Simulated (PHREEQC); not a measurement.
Part of a PHREEQC output (ion-association model, wateq4f.dat) (species under 1e-09 mol/kgw left out):

```
Initial solution 1.

-----------------------------Solution composition------------------------------

	Elements           Molality       Moles

	Cl                2.436e-02   2.436e-02
	Na                1.220e-01   1.220e-01
	Ni                1.800e-04   1.800e-04
	S(6)              8.400e-02   8.400e-02
	Zn                1.200e-02   1.200e-02

----------------------------Description of solution----------------------------

                                       pH  =   1.781      Charge balance
                                       pe  =   4.000
                        Activity of water  =   0.996
                 Ionic strength (mol/kgw)  =   1.968e-01
                       Mass of water (kg)  =   1.000e+00
                 Total alkalinity (eq/kg)  =  -4.600e-02
                       Temperature (°C)  =  20.00
                  Electrical balance (eq)  =   4.052e-17
 Percent error, 100*(Cat-|An|)/(Cat+|An|)  =   0.00
                               Iterations  =   9
                                  Total H  = 1.110584e+02
                                  Total O  = 5.584222e+01

----------------------------Distribution of species----------------------------

                                               Log       Log       Log    mole V
   Species          Molality    Activity  Molality  Activity     Gamma  cm³/mol

   H+              2.070e-02   1.655e-02    -1.684    -1.781    -0.097      0.00
   H2O             5.551e+01   9.958e-01     1.744    -0.002     0.000     18.05
Cl            2.436e-02
   Cl-             2.426e-02   1.735e-02    -1.615    -1.761    -0.146     (0)
   ZnCl+           9.101e-05   6.565e-05    -4.041    -4.183    -0.142     (0)
   NiCl+           1.894e-06   1.418e-06    -5.723    -5.848    -0.126     (0)
   ZnCl2           1.117e-06   1.168e-06    -5.952    -5.932     0.020     (0)
   NiCl2           8.538e-08   8.934e-08    -7.069    -7.049     0.020     (0)
   ZnCl3-          3.058e-08   2.206e-08    -7.515    -7.656    -0.142     (0)
Na            1.220e-01
   Na+             1.149e-01   8.573e-02    -0.940    -1.067    -0.127     (0)
   NaSO4-          7.117e-03   5.328e-03    -2.148    -2.273    -0.126     (0)
Ni            1.800e-04
   Ni+2            1.035e-04   3.255e-05    -3.985    -4.487    -0.502     (0)
   NiSO4           7.437e-05   7.781e-05    -4.129    -4.109     0.020     (0)
   NiCl+           1.894e-06   1.418e-06    -5.723    -5.848    -0.126     (0)
   Ni(SO4)2-2      1.777e-07   5.591e-08    -6.750    -7.252    -0.502     (0)
   NiCl2           8.538e-08   8.934e-08    -7.069    -7.049     0.020     (0)
S(6)          8.400e-02
   SO4-2           4.315e-02   1.281e-02    -1.365    -1.893    -0.528     (0)
   HSO4-           2.530e-02   1.852e-02    -1.597    -1.732    -0.136     (0)
   NaSO4-          7.117e-03   5.328e-03    -2.148    -2.273    -0.126     (0)
   ZnSO4           4.855e-03   5.080e-03    -2.314    -2.294     0.020     (0)
   Zn(SO4)2-2      1.748e-03   5.499e-04    -2.757    -3.260    -0.502     (0)
   NiSO4           7.437e-05   7.781e-05    -4.129    -4.109     0.020     (0)
   Ni(SO4)2-2      1.777e-07   5.591e-08    -6.750    -7.252    -0.502     (0)
Zn            1.200e-02
   Zn+2            5.305e-03   1.759e-03    -2.275    -2.755    -0.479     (0)
   ZnSO4           4.855e-03   5.080e-03    -2.314    -2.294     0.020     (0)
   Zn(SO4)2-2      1.748e-03   5.499e-04    -2.757    -3.260    -0.502     (0)
   ZnCl+           9.101e-05   6.565e-05    -4.041    -4.183    -0.142     (0)
   ZnCl2           1.117e-06   1.168e-06    -5.952    -5.932     0.020     (0)
   ZnCl3-          3.058e-08   2.206e-08    -7.515    -7.656    -0.142     (0)

------------------------------Saturation indices-------------------------------

  Phase               SI** log IAP   log K(293 K,   1 atm)

  Bianchite        -2.90     -4.66   -1.76  ZnSO4:6H2O
  Bunsenite       -13.68     -0.93   12.75  NiO
  Goslarite        -2.66     -4.66   -2.00  ZnSO4:7H2O
  H2(g)           -11.56    -14.69   -3.13  H2
  H2O(g)           -1.64     -0.00    1.64  H2O
  Halite           -4.40     -2.83    1.57  NaCl
  Mirabilite       -2.69     -4.04   -1.35  Na2SO4:10H2O
  Morenosite       -4.00     -6.39   -2.40  NiSO4:7H2O
  Ni(OH)2         -11.35     -0.93   10.42  Ni(OH)2
  Ni4(OH)6SO4     -41.17     -9.17   32.00  Ni4(OH)6SO4
  O2(g)           -61.79    -64.64   -2.85  O2
  Retgersite       -4.34     -6.39   -2.05  NiSO4:6H2O
  Thenardite       -3.85     -4.03   -0.17  Na2SO4
  Zincite(c)      -10.61      0.81   11.41  ZnO
  Zincosite        -7.90     -4.65    3.25  ZnSO4
  Zn(OH)2-a       -11.65      0.80   12.45  Zn(OH)2
  Zn(OH)2-b       -10.95      0.80   11.75  Zn(OH)2
  Zn(OH)2-c       -11.40      0.80   12.20  Zn(OH)2
  Zn(OH)2-e       -10.70      0.80   11.50  Zn(OH)2
  Zn(OH)2-g       -10.91      0.80   11.71  Zn(OH)2
  Zn2(OH)2SO4     -11.34     -3.84    7.50  Zn2(OH)2SO4
  Zn2(OH)3Cl      -17.13     -1.93   15.20  Zn2(OH)3Cl
  Zn3O(SO4)2      -28.28     -8.49   19.80  ZnO:2ZnSO4
  Zn4(OH)6SO4     -30.63     -2.23   28.40  Zn4(OH)6SO4
  Zn5(OH)8Cl2     -41.56     -3.06   38.50  Zn5(OH)8Cl2
  ZnCl2           -13.52     -6.28    7.25  ZnCl2
  ZnMetal         -36.97    -10.75   26.22  Zn
  ZnO(a)          -10.50      0.81   11.31  ZnO
  ZnSO4:H2O        -4.21     -4.65   -0.44  ZnSO4:H2O

**For a gas, SI = log10(fugacity). Fugacity = pressure * phi / 1 atm.
  For ideal gases, phi = 1.
```

**Question.** What share of the Na does its main species hold, and what mean charge does dissolved Na carry?

**Answer.** Na+ holds 94 % of the Na; over all its species the charge per Na is 0.88.

Precipitation was switched off in this run. Rows of some solids may be left out of the saturation table. The pe isn't typed and stays at its default of 4, so the indices of metals, sulfur and redox gases mean little.
